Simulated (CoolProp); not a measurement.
A single-stage vapour-compression cycle with the fluid: evaporating at 250.15 K (dew point), condensing at 300.15 K (bubble point), superheat 2 K, subcooling 0 K, compressor efficiency 0.9, no pressure losses. The same conditions are run with several fluids, on thermodynamics alone (safety and materials aside).

Values from CoolProp's reference Helmholtz-energy equation of state of each fluid (R507A: Lemmon 2003; R11: Jacobsen 1992; R1234ze(E): Thol 2016; hydrogen chloride: Thol 2018; hydrogen sulfide: Lemmon 2006; isobutene: Lemmon 2005). Blends and air are pseudo-pure fits.

| fluid | cooling COP | pressure ratio | discharge temperature (K) | refrigerating effect (kJ/kg) | volumetric capacity (kJ/m³) |
|---|---|---|---|---|---|
| R507A | 3.24 | 4.81 | 311.1 | 112 | 1630 |
| R11 | 3.88 | 8.45 | 325.6 | 156 | 138 |
| R1234ze(E) | 3.51 | 6.25 | 305.9 | 133 | 636 |
| hydrogen chloride | 3.07 | 3.68 | 371.4 | 257 | 7170 |
| hydrogen sulfide | 3.55 | 4.31 | 373.4 | 395 | 3380 |
| isobutene | 3.70 | 6.26 | 310.9 | 296 | 420 |
